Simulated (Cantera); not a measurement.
A freely propagating, adiabatic, planar premixed flame of CH₄ : O₂ : N₂ = 1 : 1.33 : 5.01 (molar parts), equivalence ratio 1.5, unburnt at 450 K and 760 Torr; unity-Lewis-number transport, grid criteria slope 0.08 and curve 0.16, no radiation.

Model: GRI-Mech 3.0 (53 species, 325 reactions), integrated in Cantera. Unity Lewis numbers drop preferential diffusion, which matters most where H2 and H carry the flame. Burning velocities carry a grid error of a few per cent, more on coarse grids.

x: mole fraction of selected species; z is measured from the peak of heat release.

```
z (mm)  T (K)  u (m/s)     x CH₄      x O₂    x C₂H₆      x H₂O₂    x CH₂O    x C₂H
------  -----  -------  --------  --------  --------  ----------  --------  -------
-3.37     452    0.183     0.136     0.181   2.54e-6  (withheld)   1.61e-6    <1e-8
-2.25     460    0.186     0.135     0.180   1.44e-5  (withheld)   9.13e-6    <1e-8
-1.68     492    0.199     0.133     0.177   5.91e-5  (withheld)   3.72e-5    <1e-8
-1.12     649    0.265     0.119     0.160  0.000289  (withheld)  0.000178    <1e-8
-0.561   1129    0.472    0.0745     0.104  0.000996  (withheld)  0.000547    <1e-8
-0.281   1500    0.640    0.0386    0.0583   0.00105  (withheld)  0.000552  1.26e-8
0        1829    0.797   0.00966    0.0177  0.000153  (withheld)  0.000210  5.48e-7
0.281    1959    0.859   0.00215   0.00341   6.99e-6  (withheld)   5.42e-5  1.07e-6
0.561    1990    0.874   0.00106  0.000790   1.10e-6  (withheld)   1.83e-5  6.69e-7
1.12     2002    0.881  0.000711   9.51e-5   1.86e-7       <1e-8   5.25e-6  2.69e-7
2.25     2005    0.883  0.000553   6.74e-6   4.88e-8       <1e-8   2.15e-6  1.18e-7
4.49     2004    0.883  0.000381   4.20e-7   1.79e-8       <1e-8   1.19e-6  5.98e-8
8.98     2003    0.884  0.000181   3.11e-7     <1e-8       <1e-8   5.27e-7  2.16e-8
```

Complete the blanks.


- -3.37, x H₂O₂: 2.00e-8
- -2.25, x H₂O₂: 1.11e-7
- -1.68, x H₂O₂: 4.31e-7
- -1.12, x H₂O₂: 1.76e-6
- -0.561, x H₂O₂: 3.56e-6
- -0.281, x H₂O₂: 1.34e-6
- 0, x H₂O₂: 4.55e-7
- 0.281, x H₂O₂: 7.51e-8
- 0.561, x H₂O₂: 1.60e-8
